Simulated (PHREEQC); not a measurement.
PHREEQC input (ion-association model, phreeqc.dat):

```
SOLUTION 1
  temp 25
  units mmol/kgw
  pH 7 charge
  F 56
  K 42
  P 49
END
```

Output:

```
Initial solution 1.

-----------------------------Solution composition------------------------------

	Elements           Molality       Moles

	F                 5.600e-02   5.600e-02
	K                 4.200e-02   4.200e-02
	P                 4.900e-02   4.900e-02

----------------------------Description of solution----------------------------

                                       pH  =   2.456      Charge balance
                                       pe  =   4.000
    Specific Conductance (µS/cm,  25°C)  = 5388
                        Density (g/cm³)  =   1.00176
                               Volume (L)  =   1.00575
                        Activity of water  =   0.997
                 Ionic strength (mol/kgw)  =   4.609e-02
                       Mass of water (kg)  =   1.000e+00
                 Total alkalinity (eq/kg)  =  -6.300e-02
                       Temperature (°C)  =  25.00
                  Electrical balance (eq)  =   1.233e-12
 Percent error, 100*(Cat-|An|)/(Cat+|An|)  =   0.00
                               Iterations  =  10
                                  Total H  = 1.111734e+02
                                  Total O  = 5.570222e+01

----------------------------Distribution of species----------------------------

                                               Log       Log       Log    mole V
   Species          Molality    Activity  Molality  Activity     Gamma  cm³/mol

   H+              4.085e-03   3.501e-03    -2.389    -2.456    -0.067      0.00
   OH-             3.530e-12   2.884e-12   -11.452   -11.540    -0.088     -3.89
   H2O             5.551e+01   9.975e-01     1.744    -0.001     0.000     18.07
F             5.600e-02
   HF              4.266e-02   4.311e-02    -1.370    -1.365     0.005     12.50
   F-              1.005e-02   8.211e-03    -1.998    -2.086    -0.088     -1.14
   HF2-            1.645e-03   1.358e-03    -2.784    -2.867    -0.083     22.23
H(0)          1.717e-16
   H2              8.587e-17   8.678e-17   -16.066   -16.062     0.005     28.61
K             4.200e-02
   K+              4.200e-02   3.437e-02    -1.377    -1.464    -0.087      9.16
   KHPO4-          4.086e-08   3.404e-08    -7.389    -7.468    -0.079     38.34
O(0)          0.000e+00
   O2              0.000e+00   0.000e+00   -60.264   -60.259     0.005     30.40
P             4.900e-02
   H2PO4-          3.439e-02   2.865e-02    -1.464    -1.543    -0.079     33.43
   H3PO4           1.461e-02   1.477e-02    -1.835    -1.831     0.005     47.41
   HPO4-2          1.071e-06   5.080e-07    -5.970    -6.294    -0.324      7.40
   KHPO4-          4.086e-08   3.404e-08    -7.389    -7.468    -0.079     38.34
   PO4-3           3.840e-16   6.541e-17   -15.416   -16.184    -0.769    -21.73

------------------------------Saturation indices-------------------------------

  Phase               SI** log IAP   log K(298 K,   1 atm)

  H2(g)           -12.96    -16.06   -3.10  H2
  H2O(g)           -1.50     -0.00    1.50  H2O
  O2(g)           -57.37    -60.26   -2.89  O2

**For a gas, SI = log10(fugacity). Fugacity = pressure * phi / 1 atm.
  For ideal gases, phi = 1.
```

Precipitation was switched off in this run. Rows of some solids may be left out of the saturation table. The pe isn't typed and stays at its default of 4, so the indices of metals, sulfur and redox gases mean little.
